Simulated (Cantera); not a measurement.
Cantera run, input and output.

```python
import numpy as np
import cantera as ct

gas = ct.Solution("gri30.yaml")
gas.TPX = 1073, 500000, {'C2H4': 1, 'O2': 7.14, 'N2': 26.9}
reactor = ct.IdealGasReactor(gas, energy="on", clone=False)
net = ct.ReactorNet([reactor])
net.rtol, net.atol = 1e-08, 1e-16
show = ['C2H4', 'O2', 'H2O2', 'C2H2', 'HO2', 'NO', 'C2H']
times = np.geomspace(6e-06, 0.4, 14)

steps = ct.SolutionArray(gas, extra=["t"])
rows = []
print(f"{'t/s':>10s}{'T/K':>9s}{'P/Pa':>11s}" + "".join(f"{s:>11s}" for s in show))
for t in times:
    while net.time < t:
        t_next = net.step()
        steps.append(gas.state, t=t_next)
    rows.append([np.interp(t, steps.t, y) for y in (steps.T, steps.P, *steps(*show).X.T)])
    print(f"{t:10.3e}{rows[-1][0]:9.1f}{rows[-1][1]:11.4g}" + "".join(f"{x:11.3e}" for x in rows[-1][2:]))
rate = np.gradient(steps.T, steps.t)
print("integrator steps:", len(steps.t))
if steps.T.max() > steps.T[0] + 200:
    print(f"time of steepest temperature rise: {steps.t[rate.argmax()]:.4e} s")
gas.TPX = 1073, 500000, {'C2H4': 1, 'O2': 7.14, 'N2': 26.9}
gas.equilibrate("UV")
print(f"equilibrium (UV): T = {gas.T:.1f} K  " + "  ".join(f"{s} {gas[s].X[0]:.3e}" for s in show))
```

Result:

```
       t/s      T/K       P/Pa       C2H4         O2       H2O2       C2H2        HO2         NO        C2H
 6.000e-06   1073.0      5e+05  2.854e-02  2.038e-01  1.463e-25  4.738e-11  2.618e-14  3.514e-27  6.193e-28
 1.410e-05   1073.0      5e+05  2.854e-02  2.038e-01  2.784e-24  1.114e-10  7.682e-14  1.019e-26  1.793e-27
 3.314e-05   1073.0      5e+05  2.854e-02  2.038e-01  6.894e-23  2.617e-10  2.081e-13  2.763e-26  4.600e-27
 7.787e-05   1073.0      5e+05  2.854e-02  2.038e-01  9.014e-22  6.150e-10  5.639e-13  7.551e-26  1.345e-26
 1.830e-04   1073.0      5e+05  2.854e-02  2.038e-01  1.502e-20  1.445e-09  1.667e-12  2.272e-25  4.714e-26
 4.300e-04   1073.0      5e+05  2.854e-02  2.038e-01  3.552e-19  3.396e-09  5.640e-12  7.865e-25  1.872e-25
 1.011e-03   1073.0      5e+05  2.854e-02  2.038e-01  7.927e-18  7.981e-09  2.094e-11  2.985e-24  7.758e-25
 2.375e-03   1073.0      5e+05  2.854e-02  2.038e-01  2.185e-16  1.876e-08  8.808e-11  1.286e-23  3.816e-24
 5.581e-03   1073.0      5e+05  2.854e-02  2.038e-01  1.054e-14  4.408e-08  5.543e-10  8.330e-23  3.706e-23
 1.312e-02   1073.0      5e+05  2.854e-02  2.038e-01  9.584e-12  1.038e-07  1.654e-08  2.550e-21  2.531e-21
 3.082e-02   2323.5  1.084e+06  3.102e-31  1.150e-01  2.905e-07  1.921e-25  7.511e-06  4.710e-03  2.966e-27
 7.243e-02   2307.5  1.077e+06  1.990e-31  1.120e-01  2.750e-07  1.229e-25  7.012e-06  1.072e-02  1.799e-27
 1.702e-01   2305.7  1.076e+06  1.889e-31  1.117e-01  2.733e-07  1.167e-25  6.956e-06  1.142e-02  1.697e-27
 4.000e-01   2305.7  1.076e+06  1.888e-31  1.117e-01  2.733e-07  1.166e-25  6.955e-06  1.142e-02  1.696e-27
integrator steps: 2099
time of steepest temperature rise: 2.1006e-02 s
equilibrium (UV): T = 2305.7 K  C2H4 2.508e-31  O2 1.117e-01  H2O2 2.733e-07  C2H2 1.394e-25  HO2 6.955e-06  NO 1.142e-02  C2H 1.866e-27
```

Computed with Cantera and GRI-Mech 3.0 (53 species, 325 reactions). GRI-Mech 3.0 was tuned for natural gas; its chemistry of ethylene as a main component is partial and can be far from experiment.
